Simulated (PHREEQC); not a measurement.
Dissolve 0.0011 mol/kgw NH4HF2, 0.00018 mol/kgw H2SiF6 and 8.4e-05 mol/kgw H2SO4 at 12 °C. Closed to the air; pH follows from the charge balance.

Model: ion-association model, wateq4f.dat, run in PHREEQC.

Q: Give the saturation index SI = log(IAP/K) of Quartz (SiO2), SiO2(a) (SiO2), Chalcedony (SiO2), before anything precipitates. Which could form?

A: Quartz -0.37; SiO2(a) -1.73; Chalcedony -0.85. All of them are undersaturated. (pH 3.17.)

At this temperature some constants are extrapolated from 25 °C, and those without enthalpy data are left unchanged. SiF6-2 is the database's only silicon fluoride.

A positive SI says that a solid can form, not how fast.
